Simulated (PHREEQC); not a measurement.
Hard or scaling water: an equilibrium model

Consider water at 64 °C with 0.22 mol/kgw SrCl2, 0.14 mol/kgw Na2SO4 and 6.9e-05 mol/kgw KCl. Closed to the air; pH follows from the charge balance.

Equilibrium calculation in PHREEQC: ion-association model, phreeqc.dat.

Task: Give the saturation index SI = log(IAP/K) of Halite (NaCl), Celestite (SrSO4), before anything precipitates. Which could form?

Result: Halite -2.91; Celestite +3.34. Supersaturated: Celestite.

Ionic strength above about 0.7 mol/kgw puts this run outside the model's range. Away from 25 °C the constants follow the database's enthalpies or fits; those with neither stay at their 25 °C values.

A positive SI says that a solid can form, not how fast.
